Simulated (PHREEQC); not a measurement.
PHREEQC input (ion-association model, phreeqc.dat):

```
SOLUTION 1
  temp 25
  units mg/L
  pH 3.04
  pe 9
  Na 48.2
  K 45.1
  Ca 249
  Mg 15.5
  Cl 18 charge
  S(6) 872 as SO4
  Mn(2) 0.188
END
```

Output (species under 1e-12 mol/kgw left out):

```
Initial solution 1.

-----------------------------Solution composition------------------------------

	Elements           Molality       Moles

	Ca                6.220e-03   6.220e-03
	Cl                2.327e-04   2.327e-04  Charge balance
	K                 1.155e-03   1.155e-03
	Mg                6.383e-04   6.383e-04
	Mn(2)             3.426e-06   3.426e-06
	Na                2.099e-03   2.099e-03
	S(6)              9.089e-03   9.089e-03

----------------------------Description of solution----------------------------

                                       pH  =   3.040
                                       pe  =   9.000
    Specific Conductance (µS/cm,  25°C)  = 1881
                        Density (g/cm³)  =   0.99823
                               Volume (L)  =   1.00302
                        Activity of water  =   1.000
                 Ionic strength (mol/kgw)  =   2.595e-02
                       Mass of water (kg)  =   1.000e+00
                 Total alkalinity (eq/kg)  =  -1.432e-03
                       Temperature (°C)  =  25.00
                  Electrical balance (eq)  =  -9.056e-11
 Percent error, 100*(Cat-|An|)/(Cat+|An|)  =  -0.00
                               Iterations  =   7
                                  Total H  = 1.110139e+02
                                  Total O  = 5.554257e+01

----------------------------Distribution of species----------------------------

                                               Log       Log       Log    mole V
   Species          Molality    Activity  Molality  Activity     Gamma  cm³/mol

   H+              1.037e-03   9.120e-04    -2.984    -3.040    -0.056      0.00
   OH-             1.301e-11   1.109e-11   -10.886   -10.955    -0.069     -3.96
   H2O             5.551e+01   9.997e-01     1.744    -0.000     0.000     18.07
Ca            6.220e-03
   Ca+2            4.552e-03   2.527e-03    -2.342    -2.597    -0.256    -17.77
   CaSO4           1.656e-03   1.666e-03    -2.781    -2.778     0.003      7.50
   CaHSO4+         1.165e-05   9.988e-06    -4.934    -5.001    -0.067     (0)
Cl            2.327e-04
   Cl-             2.327e-04   1.988e-04    -3.633    -3.702    -0.068     18.20
   MnCl+           1.325e-09   1.141e-09    -8.878    -8.943    -0.065     -3.00
K             1.155e-03
   K+              1.126e-03   9.606e-04    -2.949    -3.017    -0.069      9.12
   KSO4-           2.899e-05   2.502e-05    -4.538    -4.602    -0.064     34.23
Mg            6.383e-04
   Mg+2            4.294e-04   2.418e-04    -3.367    -3.616    -0.249    -21.46
   MgSO4           2.089e-04   2.102e-04    -3.680    -3.677     0.003      5.84
   MgOH+           1.108e-12   9.625e-13   -11.955   -12.017    -0.061     (0)
Mn(2)         3.426e-06
   Mn+2            2.502e-06   1.409e-06    -5.602    -5.851    -0.249    -19.22
   MnSO4           9.232e-07   9.287e-07    -6.035    -6.032     0.003     22.54
   MnCl+           1.325e-09   1.141e-09    -8.878    -8.943    -0.065     -3.00
Na            2.099e-03
   Na+             2.061e-03   1.773e-03    -2.686    -2.751    -0.065     -1.29
   NaSO4-          3.816e-05   3.294e-05    -4.418    -4.482    -0.064     14.87
S(6)          9.089e-03
   SO4-2           6.760e-03   3.707e-03    -2.170    -2.431    -0.261     15.00
   CaSO4           1.656e-03   1.666e-03    -2.781    -2.778     0.003      7.50
   HSO4-           3.834e-04   3.287e-04    -3.416    -3.483    -0.067     40.40
   MgSO4           2.089e-04   2.102e-04    -3.680    -3.677     0.003      5.84
   NaSO4-          3.816e-05   3.294e-05    -4.418    -4.482    -0.064     14.87
   KSO4-           2.899e-05   2.502e-05    -4.538    -4.602    -0.064     34.23
   CaHSO4+         1.165e-05   9.988e-06    -4.934    -5.001    -0.067     (0)
   MnSO4           9.232e-07   9.287e-07    -6.035    -6.032     0.003     22.54

------------------------------Saturation indices-------------------------------

  Phase               SI** log IAP   log K(298 K,   1 atm)

  Gypsum           -0.45     -5.03   -4.58  CaSO4:2H2O
  H2(g)           -24.13    -27.23   -3.10  H2
  H2O(g)           -1.50     -0.00    1.50  H2O
  Halite           -8.02     -6.45    1.57  NaCl
  Hausmannite     -36.26     24.77   61.03  Mn3O4
  Manganite       -13.07     12.27   25.34  MnOOH
  O2(g)           -35.03    -37.92   -2.89  O2
  Pyrochroite     -14.97      0.23   15.20  Mn(OH)2
  Pyrolusite      -17.07     24.31   41.38  MnO2:H2O
  Sylvite          -7.62     -6.72    0.90  KCl

**For a gas, SI = log10(fugacity). Fugacity = pressure * phi / 1 atm.
  For ideal gases, phi = 1.
```

Precipitation was switched off in this run. Complexes and solids missing from the database can't appear. Rows of some solids may be left out of the saturation table.
